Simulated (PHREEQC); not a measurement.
Make-up at 15 °C: 0.055 mmol/kgw CaSO4, 16 mmol/kgw Na2HPO4 and 77 mmol/kgw NaCl. Closed to the air; pH follows from the charge balance.

Equilibrium calculation in PHREEQC: ion-association model, wateq4f.dat.

Task: Give the saturation index SI = log(IAP/K) of Gypsum (CaSO4:2H2O), Mirabilite (Na2SO4:10H2O), Hydroxyapatite (Ca5(PO4)3OH), before anything precipitates. Which could form?

Result: Gypsum -5.61; Mirabilite -5.36; Hydroxyapatite +5.36. Supersaturated: Hydroxyapatite. (pH 9.19.)

H3PO4, which wateq4f.dat lacks, is added to it with the constant of phreeqc.dat.
